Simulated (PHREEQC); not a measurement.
**Reverse-osmosis reject**

Model water analysis in mmol/kgw, 65 °C, pH 7.1:

| constituent | mmol/kgw |
|---|---|
| Na | 98.2 |
| K | 1.11 |
| Ca | 1.07 |
| Mg | 13.4 |
| Cl | 103 |
| S(6) | 14.8 |
| Alkalinity (meq/kgw) | 0.0494 |
| Ba | 0.02 |

Valence states are taken as typed.

Equilibrium calculation in PHREEQC: Pitzer model, pitzer.dat.

Each row changes one thing in this solution. No solid was allowed to form.

```tsv
case	ionic strength (mol/kgw)	HCO3- (mol/kgw)	CO2 (mol/kgw)	MgOH+ (mol/kgw)	MgCO3 (mol/kgw)	CO3-2 (mol/kgw)	SI of Gypsum (CaSO4:2H2O)	SI of Barite (BaSO4)
as made	0.160	4.48e-5	5.04e-6	1.86e-6	1.69e-7	1.33e-7	-1.37	+1.77
K from 1.11 to 3.33 mmol/kgw	0.161	4.48e-5	5.03e-6	1.85e-6	1.68e-7	1.33e-7	-1.38	+1.77
pH from 7.1 to 7.6 at the same alkalinity	0.160	3.48e-5	1.24e-6	5.87e-6	4.13e-7	3.28e-7	-1.37	+1.77
temperature from 65 to 60 °C at the same typed pH	0.160	4.59e-5	5.11e-6	1.34e-6	1.60e-7	1.33e-7	-1.38	+1.81
Na from 98.2 to 196 mmol/kgw	0.209	4.51e-5	4.88e-6	1.62e-6	1.41e-7	1.40e-7	-1.47	+1.66
```

Some of these states are supersaturated (in Barite, for instance). At this temperature some constants are extrapolated from 25 °C, and those without enthalpy data are left unchanged.
